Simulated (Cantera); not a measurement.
Cantera run:

```python
import numpy as np
import cantera as ct

gas_names = """
    Electron C C+ C- CF CF+ CF2 CF2+ CF3 CF3+ CF4 CH CH+ CHF3 CH2 CH2F2 CH3 CH3F CH4 C2 C2+ C2- C2F2
    C2F4 C2H C2HF C2H2,acetylene C2H2,vinylidene C2H3,vinyl C2H4 C2H5 C2H6 C3 C3H3,propargyl C3H4,allene
    C3H4,propyne C3H4,cyclo- C3H5,allyl C3H6,propylene C3H6,cyclo- C3H7,n-propyl C3H7,i-propyl C3H8 C4
    C4H2 C4H4,1,3-cyclo- C4H6,butadiene C4H6,2-butyne C4H6,cyclo- C4H8,1-butene C4H8,cis2-buten
    C4H8,tr2-butene C4H8,isobutene C4H8,cyclo- C4H9,n-butyl C4H9,i-butyl C4H9,s-butyl C4H9,t-butyl
    C4H10,isobutane C4H10,n-butane C5 C5H6,1,3cyclo- C5H8,cyclo- C5H10,1-pentene C5H10,cyclo-
    C5H11,pentyl C5H11,t-pentyl C5H12,n-pentane C5H12,i-pentane CH3C(CH3)2CH3 C6H2 C6H5,phenyl C6H6
    C6H10,cyclo- C6H12,1-hexene C6H12,cyclo- C6H13,n-hexyl C7H7,benzyl C7H8 C7H14,1-heptene
    C7H15,n-heptyl C7H16,n-heptane C8H8,styrene C8H10,ethylbenz C8H16,1-octene C8H17,n-octyl
    C8H18,isooctane C8H18,n-octane C9H19,n-nonyl C10H8,naphthale C10H21,n-decyl C12H9,o-bipheny
    C12H10,bipheny F F+ F- F2 H H+ H- HF H2 H2+ H2- H2F2 H3F3 H4F4 H5F5 H6F6 H7F7
""".split()
cond_names = """
    C(gr) C6H6(L) C7H8(L) C8H18(L),n-octa
""".split()


def load(file, names, dense=False):
    # The tables refer to 1 bar. Condensed volumes are neglected.
    table = {s.name: s for s in ct.Species.list_from_file(file)}
    out = []
    for n in names:
        d = dict(table[n].input_data)
        d["thermo"] = dict(d["thermo"], **{"reference-pressure": 1e5})
        if dense:
            d["equation-of-state"] = {"model": "constant-volume", "density": "1e6 g/cm^3"}
        out.append(ct.Species.from_dict(d))
    return out


gas = ct.Solution(thermo="ideal-gas", species=load("nasa_gas.yaml", gas_names))
cond = {s.name: ct.Solution(thermo="fixed-stoichiometry", species=[s], name=s.name)
        for s in load("nasa_condensed.yaml", cond_names, dense=True)}
atoms = {
    'CH3F': {'C': 1, 'H': 3, 'F': 1},
    'CH4': {'C': 1, 'H': 4},
    'H2': {'H': 2},
}
top_T = {'C(gr)': 4500}  # K; cautious upper limits of use, not melting points


def equilibrate(T, P, feed):
    n = {}
    for name, mol in feed.items():
        for a, k in atoms[name].items():
            n[a] = n.get(a, 0.0) + k * mol
    gas.TPX = T, P, n
    mass = sum(n.values()) * gas.mean_molecular_weight
    gas.equilibrate("TP")
    valid = [c for c in cond.values() if c.min_temp <= T <= top_T.get(c.name, c.max_temp)]
    mix = ct.Mixture([(gas, mass / gas.mean_molecular_weight)] + [(c, 0.0) for c in valid])
    mix.T, mix.P = T, P
    mix.equilibrate("TP", solver="vcs", rtol=1e-11, max_steps=5000)
    return mix


results = []
feed = {'CH3F': 1, 'CH4': 0.026, 'H2': 5.3}  # mol
P = 10000  # Pa
for T in [2000, 2500, 3000, 3500, 4000, 4500, 5000]:
    mix = equilibrate(T, P, feed)
    results.append((T, P, feed, dict(zip(mix.species_names, mix.species_moles))))
    x = sorted(zip(gas.X, gas.species_names), reverse=True)
    print(f"T = {T:g} K  P = {P:g} Pa  gas = {mix.phase_moles(0):.4g} mol")
    print("   x: " + "  ".join(f"{s} {v:.3e}" for v, s in x if v > 0.0001))
    print("   condensed (mol): " + ("  ".join(f"{mix.phase(i).name} {mix.phase_moles(i):.4g}"
          for i in range(1, mix.n_phases) if mix.phase_moles(i) > 1e-12) or "none"))
```

Output:

```
T = 2000 K  P = 10000 Pa  gas = 7.369 mol
   x: H2 8.588e-01  HF 1.357e-01  H 4.766e-03  C2H2,acetylene 6.598e-04
   condensed (mol): C(gr) 1.016
T = 2500 K  P = 10000 Pa  gas = 7.621 mol
   x: H2 7.895e-01  HF 1.312e-01  H 7.064e-02  C2H2,acetylene 8.540e-03
   condensed (mol): C(gr) 0.8933
T = 3000 K  P = 10000 Pa  gas = 8.99 mol
   x: H2 4.970e-01  H 3.520e-01  HF 1.107e-01  C2H2,acetylene 3.092e-02  C2H 3.764e-03  C3 3.120e-03  C4H2 8.025e-04  C 5.068e-04  F 4.853e-04  C2 3.169e-04
   condensed (mol): C(gr) 0.2716
T = 3500 K  P = 10000 Pa  gas = 12.22 mol
   x: H 7.267e-01  H2 1.514e-01  HF 7.639e-02  C3 1.380e-02  C 1.074e-02  C2H 6.416e-03  F 4.940e-03  C2 4.277e-03  C2H2,acetylene 4.246e-03  CF 4.966e-04  CH 2.934e-04  C5 1.206e-04
   condensed (mol): none
T = 4000 K  P = 10000 Pa  gas = 14.51 mol
   x: H 8.468e-01  C 4.560e-02  HF 3.926e-02  F 2.853e-02  H2 2.822e-02  C2 5.555e-03  C3 3.315e-03  C2H 1.196e-03  CF 1.100e-03  CH 3.181e-04
   condensed (mol): none
T = 4500 K  P = 10000 Pa  gas = 15.44 mol
   x: H 8.646e-01  C 6.274e-02  F 5.411e-02  HF 1.021e-02  H2 6.252e-03  C2 1.355e-03  CF 4.390e-04  CH 1.370e-04
   condensed (mol): none
T = 5000 K  P = 10000 Pa  gas = 15.66 mol
   x: H 8.691e-01  C 6.473e-02  F 6.142e-02  HF 2.327e-03  H2 1.826e-03  C2 2.794e-04  CF 1.138e-04
   condensed (mol): none
```

Cantera equilibrium calculation (NASA polynomials, part measured and part estimated; ideal gas, pure solids and liquids).
